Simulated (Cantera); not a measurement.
Charge: 1 mol Ti(NMe2)4, 0.31 mol O2, 24 mol H2, equilibrated at 2.40 mbar.

These are equilibrium values from Cantera (NASA tables, ideal gas, pure condensed phases), not measurements of a reactor. Candidate condensed phases: C, C6H6, C7H8, C8H18, H2O, Ti, TiC, TiN, TiO, TiO2, Ti2O3, Ti3O5, Ti4O7; 139 gas species. The feed counts by its element totals alone. TiN, TiC: taken at fixed stoichiometry. Condensed phases not in the tables: solid solutions among these carbides, nitrides and lower oxides. Kinetics and transport are ignored.

x: gas mole fraction; n: condensed amount in mol.

```
T (°C)   x H2    x N2    x CO       x H     x HCN  x C2H2 (acetylene)  n C(graphite)  n TiN(s)  n TiC(s)
------  -----  ------  ------  --------  --------  ------------------  -------------  --------  --------
750     0.944  0.0394  0.0163   8.21e-8   1.43e-6                   …           7.37      1.00         0
825     0.944  0.0394  0.0163   4.91e-7   4.17e-6                   …           7.38      1.00         0
900     0.944  0.0393  0.0163   2.34e-6   1.06e-5                   …           7.38      1.00         0
975     0.944  0.0393  0.0163   9.26e-6   2.39e-5                   …           7.38      1.00         0
1050    0.932  0.0518  0.0161   3.13e-5   5.63e-5                   …           6.38         0      1.00
1125    0.932  0.0517  0.0161   9.32e-5  0.000107                   …           6.38         0      1.00
1200    0.932  0.0517  0.0161  0.000249  0.000191                   …           6.37         0      1.00
1275    0.931  0.0516  0.0160  0.000607  0.000322                   …           6.37         0      1.00
1350    0.931  0.0515  0.0160   0.00136  0.000515                   …           6.36         0      1.00
1425    0.929  0.0513  0.0160   0.00284  0.000791                   …           6.34         0      1.00
1500    0.926  0.0510  0.0160   0.00559   0.00117                   …           6.32         0      1.00
1575    0.921  0.0506  0.0160    0.0104   0.00167                   …           6.29         0     1.000
```

**Question.** Fill in the missing entries.

**Answer.** 
- 750, x C2H2 (acetylene): 1.98e-9
- 825, x C2H2 (acetylene): 1.20e-8
- 900, x C2H2 (acetylene): 5.78e-8
- 975, x C2H2 (acetylene): 2.30e-7
- 1050, x C2H2 (acetylene): 7.69e-7
- 1125, x C2H2 (acetylene): 2.28e-6
- 1200, x C2H2 (acetylene): 6.06e-6
- 1275, x C2H2 (acetylene): 1.46e-5
- 1350, x C2H2 (acetylene): 3.24e-5
- 1425, x C2H2 (acetylene): 6.69e-5
- 1500, x C2H2 (acetylene): 0.000130
- 1575, x C2H2 (acetylene): 0.000237
